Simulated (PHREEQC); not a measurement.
Part of a PHREEQC output (ion-association model, phreeqc.dat) (species under 1e-09 mol/kgw left out):

```
Initial solution 1.

-----------------------------Solution composition------------------------------

	Elements           Molality       Moles

	C(4)              2.600e-01   2.600e-01
	K                 1.600e-04   1.600e-04
	Na                2.600e-01   2.600e-01

----------------------------Description of solution----------------------------

                                       pH  =   7.543      Charge balance
                                       pe  =   4.000
    Specific Conductance (µS/cm,  56°C)  = 30795
                        Density (g/cm³)  =   1.00014
                               Volume (L)  =   1.02155
                        Activity of water  =   0.992
                 Ionic strength (mol/kgw)  =   2.411e-01
                       Mass of water (kg)  =   1.000e+00
                 Total alkalinity (eq/kg)  =   2.602e-01
                       Total CO2 (mol/kg)  =   2.600e-01
                       Temperature (°C)  =  56.00
                  Electrical balance (eq)  =  -7.224e-12
 Percent error, 100*(Cat-|An|)/(Cat+|An|)  =  -0.00
                               Iterations  =   6
                                  Total H  = 1.112547e+02
                                  Total O  = 5.627745e+01

----------------------------Distribution of species----------------------------

                                               Log       Log       Log    mole V
   Species          Molality    Activity  Molality  Activity     Gamma  cm³/mol

   OH-             3.953e-06   2.680e-06    -5.403    -5.572    -0.169     -3.03
   H+              3.670e-08   2.866e-08    -7.435    -7.543    -0.107      0.00
   H2O             5.551e+01   9.915e-01     1.744    -0.004     0.000     18.29
C(4)          2.600e-01
   HCO3-           2.292e-01   1.657e-01    -0.640    -0.781    -0.141     26.77
   NaHCO3          1.306e-02   1.380e-02    -1.884    -1.860     0.024      1.80
   CO2             8.767e-03   9.268e-03    -2.057    -2.033     0.024     35.97
   NaCO3-          7.445e-03   5.404e-03    -2.128    -2.267    -0.139      1.85
   CO3-2           1.486e-03   4.054e-04    -2.828    -3.392    -0.564     -3.70
   (CO2)2          3.516e-06   3.717e-06    -5.454    -5.430     0.024     71.95
K             1.600e-04
   K+              1.600e-04   1.094e-04    -3.796    -3.961    -0.165     10.10
Na            2.600e-01
   Na+             2.395e-01   1.737e-01    -0.621    -0.760    -0.140      0.17
   NaHCO3          1.306e-02   1.380e-02    -1.884    -1.860     0.024      1.80
   NaCO3-          7.445e-03   5.404e-03    -2.128    -2.267    -0.139      1.85

------------------------------Saturation indices-------------------------------

  Phase               SI** log IAP   log K(329 K,   1 atm)

  CO2(g)           -0.28     -2.03   -1.76  CO2
  H2(g)           -23.22    -26.36   -3.14  H2
  H2O(g)           -0.79     -0.00    0.79  H2O
  O2(g)           -27.56    -30.61   -3.05  O2

**For a gas, SI = log10(fugacity). Fugacity = pressure * phi / 1 atm.
  For ideal gases, phi = 1.
```

What share of the Na does its main species hold, and what mean charge does dissolved Na carry?

Na+ holds 92 % of the Na; over all its species the charge per Na is 0.89.

This is a speciation only: nothing precipitates in the calculation. At this temperature some constants are extrapolated from 25 °C, and those without enthalpy data are left unchanged. Rows of some solids may be left out of the saturation table. The pe isn't typed and stays at its default of 4, so the indices of metals, sulfur and redox gases mean little. Solids whose constants lack an enthalpy keep their 25 °C log K in the table.
